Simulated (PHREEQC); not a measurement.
0.01 g of hydrous ferric oxide (600 m²/g; 0.2 weak and 0.005 strong sites per Fe, Dzombak-Morel constants, diffuse double layer) in 1 kg of water with 0.005 mol/kgw of an inert sodium salt and 1.4e-07 mol CdCl2, at 25 °C; the pH is set by adding NaOH or the inert anion's acid. Oxygen alone is held at its pressure in air (log pO2 = -0.68). CO2 from the air is kept out. Precipitation was switched off in this run.

The numbers come from PHREEQC with the ion-association model, wateq4f.dat.

```tsv
pH	Cd sorbed (%)	surface charge σ (C/m²)	surface potential ψ (mV)
4	0.0	0.182	194
4.67	0.0	0.116	171
6	1.1	?	114
6.67	16.1	0.019	80
7.33	74.9	0.008	44
8.67	?	?	-31
9.33	100.0	-0.014	-67
10	100.0	-0.030	-102
11.33	100.0	-0.110	?
12	100.0	-0.213	-172
```

Problem. Fill in the missing entries.

Solution. 
- 6, surface charge σ (C/m²): 0.037
- 8.67, Cd sorbed (%): 99.9
- 8.67, surface charge σ (C/m²): -0.005
- 11.33, surface potential ψ (mV): -159
